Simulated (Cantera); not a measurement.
Gas activation for diamond growth

An isothermal, constant-pressure homogeneous reactor starts with 4.42 % CH₄, 94.1 % H₂, 1.51 % CO₂, at 2775 K and 10.00 Torr.

Cantera simulation using GRI-Mech 3.0 (53 species, 325 reactions); the numbers are that mechanism's predictions, not measurements. GRI-Mech 3.0 stops at C3 and has no aromatics, soot or wall deposition, so with more carbon than oxygen in the feed, carbon stays in small species such as C2H2 where larger ones or solid carbon would form. Radical loss at walls, strong at low pressure, is not modelled.

| t (s) | x CH₄ | x H₂ | x CO₂ | x H₂O | x CH₂CO | x H₂O₂ |
|---|---|---|---|---|---|---|
| 7.00e-5 | 0.0370 | 0.931 | 0.0145 | 0.000420 | 5.51e-9 | <1e-12 |
| 0.000252 | 0.0238 | 0.912 | 0.0102 | 0.00423 | 4.20e-7 | 2.35e-12 |
| 0.000910 | 0.00534 | 0.897 | 0.000831 | 0.0120 | 3.67e-6 | 3.69e-12 |
| 0.00328 | 0.000718 | 0.885 | 2.73e-5 | 0.00905 | 3.42e-6 | 2.50e-12 |
| 0.0118 | 0.000189 | 0.862 | 7.78e-6 | 0.00181 | 6.30e-7 | <1e-12 |
| 0.0427 | 7.35e-6 | 0.796 | 3.82e-10 | 8.01e-8 | 9.70e-10 | <1e-12 |
| 0.154 | 1.18e-6 | 0.654 | 5.49e-11 | 1.03e-8 | 1.88e-10 | <1e-12 |
| 0.555 | 3.10e-7 | 0.520 | 1.75e-11 | 2.85e-9 | 5.94e-11 | <1e-12 |
| 2.00 | 2.65e-7 | 0.504 | 1.54e-11 | 2.45e-9 | 5.20e-11 | <1e-12 |
x: mole fraction; the columns are a selection and need not sum to one.

Equilibrium at this temperature and pressure: CH₄ 2.65e-7, H₂ 0.504, CO₂ 1.54e-11, H₂O 2.46e-9, CH₂CO 5.22e-11, H₂O₂ <1e-12 (gas phase only).
